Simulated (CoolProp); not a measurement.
1-butene at 293.15 K and 0.948 MPa is throttled through a valve to 0.629 MPa with no heat exchange. Each further row changes one setting.

The numbers come from the reference Helmholtz-energy equation of state, Lemmon 2005 in CoolProp. It is a short technical equation, of lower accuracy than the large ones.

```csv
case,temperature change (K),final phase,final density (kg/m³)
as stated,+0.1,liquid,595
outlet pressure 0.189 MPa,-9.1,"two-phase, vapour fraction 0.056",75.2
outlet pressure 0.818 MPa,+0.0,liquid,595
```
